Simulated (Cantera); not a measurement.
A freely propagating, adiabatic, planar premixed flame of CH4 : O2 : N2 = 1 : 2.63 : 9.89 (molar parts), equivalence ratio 0.76, unburnt at 650 K and 225 Torr; mixture-averaged transport, grid criteria slope 0.08 and curve 0.16, no radiation.

Detailed kinetics in Cantera: GRI-Mech 3.0 (53 species, 325 reactions). Burning velocities carry a grid error of a few per cent, more on coarse grids.

Problem. What does this change do: CH4 1 to 1.3 parts?

Solution. 
```tsv
quantity	before	after
laminar burning velocity	166 cm/s	195 cm/s
thermal thickness	1.00 mm	0.904 mm
peak x(CH2O)	0.000952	0.00116
peak x(H2O2)	4.56e-6	4.01e-6
```
